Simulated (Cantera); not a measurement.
Source: NASA polynomial tables (part measured, part estimated), evaluated in Cantera. Values are per mole of reaction as written; species without (g) are pure solids or liquids, kept so even where they would boil at 1 bar. VO: taken at fixed stoichiometry.

Q: Between 1748 and 2548 K, where is each reaction favourable under standard conditions?
- 2 V₂O₃ + N(g) ⇌ 4 VO + NO₂(g)

A: 
- 2 V₂O₃ + N(g) ⇌ 4 VO + NO₂(g): ΔG° is 209 kJ at 1748 K and 156 kJ at 2548 K; it stays positive (K < 1). ΔH° is 227 kJ and ΔS° 28 J/K at 2548 K.
